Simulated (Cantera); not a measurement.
Input (Python, Cantera) and output of one run.

```python
import numpy as np
import cantera as ct

gas_names = """
    H2O H2O2
""".split()
cond_names = """
    NbO(s) NbO(L) Nb(cr) Nb(L)
""".split()


# ... load() reads the species with a 1 bar reference pressure and builds the phases ...
species = {s.name: s for s in load("nasa_gas.yaml", gas_names) + load("nasa_condensed.yaml", cond_names)}
# Each term lists the table entries of one substance; the one whose range holds T is used.
reactions = {
    'NbO + H2O(g) = Nb + H2O2(g)':
        [(-1, ['NbO(s)', 'NbO(L)']), (-1, ['H2O']), (1, ['Nb(cr)', 'Nb(L)']), (1, ['H2O2'])],
}


def pick(names, T):
    return next(species[n] for n in names if species[n].thermo.min_temp <= T <= species[n].thermo.max_temp)


results = []
for label, terms in reactions.items():
    print(label)
    print("     T/K   dH/kJ  dS/(J/K)   dG/kJ   log10 K")
    for T in [1873, 1948, 2023, 2098, 2173, 2248, 2323, 2398]:
        used = [(nu, pick(names, T)) for nu, names in terms]
        dH = sum(nu * s.thermo.h(T) for nu, s in used) / 1e6
        dS = sum(nu * s.thermo.s(T) for nu, s in used) / 1e3
        dG = dH - T * dS / 1e3
        logK = -dG * 1e6 / (ct.gas_constant * T * np.log(10))
        results.append((label, T, dH, dS, dG, logK, [s.name for _, s in used]))
        print(f"{T:8g} {dH:8.1f} {dS:8.1f} {dG:8.1f} {logK:8.2f}")
```

Result:

```
NbO + H2O(g) = Nb + H2O2(g)
     T/K   dH/kJ  dS/(J/K)   dG/kJ   log10 K
    1873    519.1     28.3    466.1   -13.00
    1948    518.8     28.1    464.0   -12.44
    2023    518.4     27.9    461.9   -11.93
    2098    518.0     27.7    459.8   -11.45
    2173    517.6     27.6    457.7   -11.00
    2248    431.9    -11.2    457.1   -10.62
    2323    431.5    -11.4    458.0   -10.30
    2398    431.3    -11.5    458.8    -9.99
```

Standard-state values (1 bar) from the NASA 1993 polynomials, evaluated with Cantera. NbO: taken at fixed stoichiometry. Condensed species are held in their standard states even where they would react or evaporate.
